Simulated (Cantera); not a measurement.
Standard-state values (1 bar) from the NASA 1993 polynomials, evaluated with Cantera. Values are per mole of reaction as written; species without (g) are pure solids or liquids, kept so even where they would boil at 1 bar.

2 Hg + 2 OH(g) = H2(g) + 2 HgO, with ΔH° = -260.3 kJ and ΔS° = -248.3 J/K at 300 K.

**Question.** How far is the shortcut ΔG° ≈ ΔH°(300 K) − T·ΔS°(300 K) from the full temperature-dependent value at 375, 425, 475, 525, 575, 625, 675, 725, 775 K?

**Answer.** 
```
T (K)  shortcut (kJ)  full (kJ)  difference (kJ)  difference in log10 K
-----  -------------  ---------  ---------------  ---------------------
375           -167.2     -167.2              0.0                  -0.01
425           -154.7     -154.9              0.1                  -0.02
475           -142.3     -142.6              0.3                  -0.03
525           -129.9     -130.5              0.6                  -0.06
575           -117.5     -118.5              1.0                  -0.09
625           -105.1     -106.5              1.4                  -0.12
675            -92.7      -94.7              2.0                  -0.15
725            -80.3      -82.9              2.7                  -0.19
775            -67.8      -71.3              3.4                  -0.23
```
The shortcut ignores the heat-capacity change of the reaction.
